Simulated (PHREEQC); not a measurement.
Predominance of As at 40 °C: total As 3e-06 mol/kgw, in an inert sodium salt; pH is set by adding NaOH or an inert acid, and the ionic strength runs from 0.0010 to 0.45 mol/kgw over the map. No CO2 enters from the air. The second axis is pe, inside the stability field of water, with full redox equilibrium. Only these solids could form: Arsenolite, As_native.  Each point names the form that holds most of the As.

The numbers come from PHREEQC with the ion-association model, wateq4f.dat.

Question: At pe = 9, how does the predominant form change with pH (grid from 1 to 10, step 1)?

Answer: H3AsO4 (aq) at pH 1 to 2; H2AsO4- at pH 3 to 7; HAsO4-2 at pH 8 to 10.

Question: At pe = 3, how does the predominant form change with pH (grid from 1 to 13, step 1)?

Answer: H3AsO3 (aq) at pH 1 to 4; H2AsO4- at pH 5 to 7; HAsO4-2 at pH 8 to 11; AsO4-3 at pH 12 to 13.

Phases and species missing from the database can't appear, and slow reactions may keep a real system off this map. Constants without temperature data keep their 25 °C values here.
